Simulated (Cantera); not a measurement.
Cantera with NASA thermochemical tables; ideal gases at 1 bar, condensed phases pure. Values are per mole of reaction as written; species without (g) are pure solids or liquids, kept so even where they would boil at 1 bar.

Q: Between 300 and 500 K, where is each reaction favourable under standard conditions?
- 6 C2H4(g) + 3 TiCl4 = C6H6(g) + 3 TiCl2 + 6 CH3Cl(g)
- 2 CH2Cl2(g) + 4 TiCl3 = C2H4(g) + 4 TiCl4
- Ti + 3 TiCl4(g) = 4 TiCl3

A: 
- 6 C2H4(g) + 3 TiCl4 = C6H6(g) + 3 TiCl2 + 6 CH3Cl(g): ΔG° is 183 kJ at 300 K and 218 kJ at 500 K; it stays positive (K < 1). ΔH° is 115 kJ and ΔS° -206 J/K at 500 K.
- 2 CH2Cl2(g) + 4 TiCl3 = C2H4(g) + 4 TiCl4: ΔG° is -125 kJ at 300 K and -158 kJ at 500 K; it stays negative (K > 1). ΔH° is -62 kJ and ΔS° 193 J/K at 500 K.
- Ti + 3 TiCl4(g) = 4 TiCl3: ΔG° is -437 kJ at 300 K and -333 kJ at 500 K; it stays negative (K > 1). ΔH° is -584 kJ and ΔS° -500 J/K at 500 K.
